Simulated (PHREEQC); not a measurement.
0.45 mol of Pyrite (FeS2) reacts with 1 kg of water holding 0.015 mol/kgw CaCl2 at 25 °C by the database's rate law, with log area 0.1 (m² per mol), exponents 0.67, 0.5 (O2) and -0.11 (H+). Oxygen is held at 0.21 atm. The system is closed to CO2. Nothing may precipitate in this run.

Computed with PHREEQC (ion-association model, phreeqc.dat).

```tsv
time (s)	pH	dissolved Fe (mol/kgw)	dissolved S (mol/kgw)
312500	3.92	5.44e-5	0.000109
625000	3.68	0.000102	0.000204
937500	3.54	0.000148	0.000296
1250000	3.45	0.000192	0.000384
1560000	3.37	0.000235	0.000471
1880000	3.32	0.000278	0.000556
2190000	3.27	0.000320	0.000640
2500000	3.22	0.000362	0.000723
2810000	3.19	0.000403	0.000806
3120000	3.15	0.000444	0.000887
3440000	3.12	0.000484	0.000968
3750000	3.10	0.000524	0.00105
4060000	3.07	0.000564	0.00113
4380000	3.05	0.000604	0.00121
4690000	3.03	0.000643	0.00129
5000000	3.01	0.000683	0.00137
```

Along this series the solution becomes supersaturated in solids that the run did not let form, among them Fe(OH)3(a).
